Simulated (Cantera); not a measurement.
Source: NASA polynomial tables (part measured, part estimated), evaluated in Cantera. Values are per mole of reaction as written; species without (g) are pure solids or liquids, kept so even where they would boil at 1 bar. VN, VO: taken at fixed stoichiometry.

Q: Between 1050 and 2250 K, where is each reaction favourable under standard conditions?
- 6 O(g) + 2 VN → V2O4 + 2 NO(g)
- 6 VO + O3(g) → 3 V2O3
- 3 V2O5 → 5 O3(g) + 6 V

A: 
- 6 O(g) + 2 VN → V2O4 + 2 NO(g): ΔG° is -1772 kJ at 1050 K and -1190 kJ at 2250 K; it stays negative (K > 1). ΔH° is -2180 kJ and ΔS° -440 J/K at 2250 K.
- 6 VO + O3(g) → 3 V2O3: ΔG° is -1025 kJ at 1050 K and -787 kJ at 2250 K; it stays negative (K > 1). ΔH° is -1526 kJ and ΔS° -329 J/K at 2250 K.
- 3 V2O5 → 5 O3(g) + 6 V: ΔG° is 4401 kJ at 1050 K and 3637 kJ at 2250 K; it stays positive (K < 1). ΔH° is 5192 kJ and ΔS° 691 J/K at 2250 K.
